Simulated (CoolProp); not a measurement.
The fluid at 277.27 K and 1.57 MPa flows at 5.1 m/s in a round tube of 4.6 mm bore and 15 µm roughness, fully developed (64/Re and Nu = 3.66 if laminar; Colebrook and Gnielinski if turbulent). The same conditions are run with several fluids, on thermodynamics alone (safety and materials aside).

Computed with CoolProp (reference Helmholtz-energy equation of state of each fluid (CH2F2 (R32): Tillner-Roth 1997; R141b: Lemmon 2006; R410A: Lemmon 2003; R1234ze(E): Thol 2016; propane: Lemmon 2009)). Blends and air are pseudo-pure fits.

| fluid | Reynolds number | Darcy friction factor | pressure drop (Pa/m) | heat-transfer coefficient (W/(m² K)) | mass flow (kg/h) |
|---|---|---|---|---|---|
| CH2F2 (R32) | 167000 | 0.0275 | … | 24400 | … |
| R141b | 56300 | … | 104000 | 9290 | … |
| R410A | … | 0.0275 | 90100 | … | 353 |
| R1234ze(E) | … | 0.0279 | 97100 | 13400 | 376 |
| propane | 101000 | 0.0280 | … | 13100 | 160 |

Problem. Some entries are withheld; supply them.

Solution. 
- CH2F2 (R32), pressure drop (Pa/m): 81300
- CH2F2 (R32), mass flow (kg/h): 318
- R141b, Darcy friction factor: 0.0289
- R141b, mass flow (kg/h): 389
- R410A, Reynolds number: 172000
- R410A, heat-transfer coefficient (W/(m² K)): 19500
- R1234ze(E), Reynolds number: 116000
- propane, pressure drop (Pa/m): 41600

Transport values come from each fluid's own correlations; those of CH2F2 (R32), R141b, R1234ze(E) are estimates that may be off by 10 % or more.
